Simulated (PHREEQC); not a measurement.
A solution holds 0.062 mol/kgw CsOH, 0.00075 mol/kgw NiSO4, 0.013 mol/kgw Ba(NO3)2 and 0.067 mol/kgw SrCl2, at 50 °C. Closed to the air; pH follows from the charge balance.

All values are PHREEQC results (ion-association model, wateq4f.dat), not measurements.

This is a speciation only: nothing precipitates in the calculation.

### Question
What pH does the model give?

### Answer
pH 11.87.

### Question
In which forms is S present?

### Answer
SrSO4 43 %, SO4-2 42 %, BaSO4 15 % of the S.

Examples of supersaturated solids here: Barite, Celestite. Others may be too. In wateq4f.dat the enthalpy of Ni(OH)2 has the wrong sign, so its saturation index can't be trusted away from 25 °C. Away from 25 °C the constants follow the database's enthalpies or fits; those with neither stay at their 25 °C values.
